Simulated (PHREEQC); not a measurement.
# Sulfide liquor: speciation

Consider water at 15 °C with 21 mmol/kgw NH4HS, 0.27 mmol/kgw NaCl and 29 mmol/kgw NaAsO2. Closed to the air; pH follows from the charge balance.

Computed with PHREEQC (ion-association model, wateq4f.dat).

```yaml
pH: 10.85
ionic_strength: 0.0305 mol/kgw
total_alkalinity: 50.0 meq/kg
```

```csv
species,molality,activity,log γ
Na+,0.0293,0.0250,-0.069
NH3,0.0198,0.0198,0.000
H2AsO3-,0.0187,0.0159,-0.070
AsS(OH)(HS)-,0.00986,0.00843,-0.068
HS-,0.00127,0.00108,-0.073
NH4+,0.00120,0.00102,-0.070
H3AsO3,0.000465,0.000468,0.003
OH-,0.000375,0.000317,-0.073
Cl-,0.000270,0.000228,-0.073
S-2,8.45e-6,4.51e-6,-0.273
```

This is a speciation only: nothing precipitates in the calculation. Complexes and solids missing from the database can't appear. The polysulfide entries of wateq4f.dat were taken out for this run.
